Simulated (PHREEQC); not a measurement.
Part of a PHREEQC output (ion-association model, wateq4f.dat) (species under 1e-09 mol/kgw left out):

```
Initial solution 1.

-----------------------------Solution composition------------------------------

	Elements           Molality       Moles

	Cl                1.466e-02   1.466e-02
	Fe(3)             2.200e-04   2.200e-04
	Mn(2)             4.600e-03   4.600e-03
	S(6)              4.600e-03   4.600e-03

----------------------------Description of solution----------------------------

                                       pH  =   1.959      Charge balance
                                       pe  =   4.000
                        Activity of water  =   0.999
                 Ionic strength (mol/kgw)  =   2.749e-02
                       Mass of water (kg)  =   1.000e+00
                 Total alkalinity (eq/kg)  =  -1.444e-02
                       Temperature (°C)  =  20.00
                  Electrical balance (eq)  =   1.689e-14
 Percent error, 100*(Cat-|An|)/(Cat+|An|)  =   0.00
                               Iterations  =  13
                                  Total H  = 1.110265e+02
                                  Total O  = 5.552463e+01

----------------------------Distribution of species----------------------------

                                               Log       Log       Log    mole V
   Species          Molality    Activity  Molality  Activity     Gamma  cm³/mol

   H+              1.251e-02   1.099e-02    -1.903    -1.959    -0.056      0.00
   H2O             5.551e+01   9.994e-01     1.744    -0.000     0.000     18.05
Cl            1.466e-02
   Cl-             1.452e-02   1.236e-02    -1.838    -1.908    -0.070     (0)
   MnCl+           1.307e-04   1.123e-04    -3.884    -3.950    -0.066     (0)
   FeCl+2          6.111e-06   3.329e-06    -5.214    -5.478    -0.264     (0)
   MnCl2           6.017e-07   6.056e-07    -6.221    -6.218     0.003     (0)
   FeCl2+          2.524e-07   2.159e-07    -6.598    -6.666    -0.068     (0)
   MnCl3-          2.399e-09   2.061e-09    -8.620    -8.686    -0.066     (0)
Fe(3)         2.200e-04
   FeSO4+          1.593e-04   1.369e-04    -3.798    -3.864    -0.066     (0)
   Fe+3            3.367e-05   1.048e-05    -4.473    -4.980    -0.507     (0)
   FeOH+2          8.376e-06   4.563e-06    -5.077    -5.341    -0.264     (0)
   FeHSO4+2        7.559e-06   4.049e-06    -5.122    -5.393    -0.271     (0)
   FeCl+2          6.111e-06   3.329e-06    -5.214    -5.478    -0.264     (0)
   Fe(SO4)2-       4.574e-06   3.913e-06    -5.340    -5.407    -0.068     (0)
   FeCl2+          2.524e-07   2.159e-07    -6.598    -6.666    -0.068     (0)
   Fe(OH)2+        1.316e-07   1.133e-07    -6.881    -6.946    -0.065     (0)
   Fe2(OH)2+4      8.394e-09   6.914e-10    -8.076    -9.160    -1.084     (0)
Mn(2)         4.600e-03
   Mn+2            3.992e-03   2.230e-03    -2.399    -2.652    -0.253     (0)
   MnSO4           4.766e-04   4.797e-04    -3.322    -3.319     0.003     (0)
   MnCl+           1.307e-04   1.123e-04    -3.884    -3.950    -0.066     (0)
   MnCl2           6.017e-07   6.056e-07    -6.221    -6.218     0.003     (0)
   MnCl3-          2.399e-09   2.061e-09    -8.620    -8.686    -0.066     (0)
S(6)          4.600e-03
   SO4-2           2.453e-03   1.333e-03    -2.610    -2.875    -0.265     (0)
   HSO4-           1.494e-03   1.279e-03    -2.826    -2.893    -0.067     (0)
   MnSO4           4.766e-04   4.797e-04    -3.322    -3.319     0.003     (0)
   FeSO4+          1.593e-04   1.369e-04    -3.798    -3.864    -0.066     (0)
   FeHSO4+2        7.559e-06   4.049e-06    -5.122    -5.393    -0.271     (0)
   Fe(SO4)2-       4.574e-06   3.913e-06    -5.340    -5.407    -0.068     (0)

------------------------------Saturation indices-------------------------------

  Phase               SI** log IAP   log K(293 K,   1 atm)

  Birnessite      -30.42     13.18   43.60  MnO2
  Fe(OH)2.7Cl.3     2.78     -0.26   -3.04  Fe(OH)2.7Cl0.3
  Fe(OH)3(a)       -3.99      0.90    4.89  Fe(OH)3
  Goethite          1.72      0.90   -0.82  FeOOH
  H2(g)           -11.92    -15.05   -3.13  H2
  H2O(g)           -1.64     -0.00    1.64  H2O
  Hausmannite     -46.57     15.72   62.29  Mn3O4
  Hematite          5.42      1.79   -3.62  Fe2O3
  JarositeH        -6.19    -10.90   -4.70  (H3O)Fe3(SO4)2(OH)6
  Maghemite        -4.59      1.79    6.39  Fe2O3
  Manganite       -18.11      7.23   25.34  MnOOH
  MnCl2:4H2O       -8.96     -6.47    2.49  MnCl2:4H2O
  MnSO4            -8.39     -5.53    2.86  MnSO4
  Nsutite         -29.38     13.18   42.56  MnO2
  O2(g)           -61.07    -63.93   -2.85  O2
  Pyrochroite     -13.93      1.27   15.20  Mn(OH)2
  Pyrolusite      -29.01     13.18   42.19  MnO2

**For a gas, SI = log10(fugacity). Fugacity = pressure * phi / 1 atm.
  For ideal gases, phi = 1.
```

Task: What share of the Mn does its main species hold, and what mean charge does dissolved Mn carry?

Result: Mn+2 holds 87 % of the Mn; over all its species the charge per Mn is 1.76.

Precipitation was switched off in this run. Examples of supersaturated solids here: Hematite (slow to form), Goethite (slow to form). Others may be too. Rows of some solids may be left out of the saturation table. The pe isn't typed and stays at its default of 4, so the indices of metals, sulfur and redox gases mean little.
